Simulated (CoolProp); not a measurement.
The fluid at 374.95 K and 2.19 MPa flows at 0.77 m/s in a round tube of 100 mm bore and 0.25 µm roughness, fully developed (64/Re and Nu = 3.66 if laminar; Colebrook and Gnielinski if turbulent). The same conditions are run with several fluids, on thermodynamics alone (safety and materials aside).

Computed with CoolProp (reference Helmholtz-energy equation of state of each fluid (propylene: Lemmon 2013; R407C: Lemmon 2003; C2F6 (R116): Lemmon 2006; R22: Kamei 1995; R1234yf: Lemmon 2022)). Blends and air are pseudo-pure fits.

| fluid | Reynolds number | Darcy friction factor | pressure drop (Pa/m) | heat-transfer coefficient (W/(m² K)) | mass flow (kg/h) |
|---|---|---|---|---|---|
| propylene | 233000 | 0.0152 | ___ | 117 | ___ |
| R407C | 337000 | ___ | 3.04 | 117 | 1580 |
| C2F6 (R116) | 432000 | 0.0135 | ___ | 140 | 2350 |
| R22 | 316000 | ___ | 3.08 | ___ | 1580 |
| R1234yf | 501000 | 0.0132 | ___ | 178 | 2340 |

Problem. What belongs in the gaps?

Solution. 
- propylene, pressure drop (Pa/m): 1.60
- propylene, mass flow (kg/h): 774
- R407C, Darcy friction factor: 0.0142
- C2F6 (R116), pressure drop (Pa/m): 4.33
- R22, Darcy friction factor: 0.0143
- R22, heat-transfer coefficient (W/(m² K)): 93.8
- R1234yf, pressure drop (Pa/m): 4.20

Transport values come from each fluid's own correlations; those of propylene, C2F6 (R116), R22, R1234yf are estimates that may be off by 10 % or more.
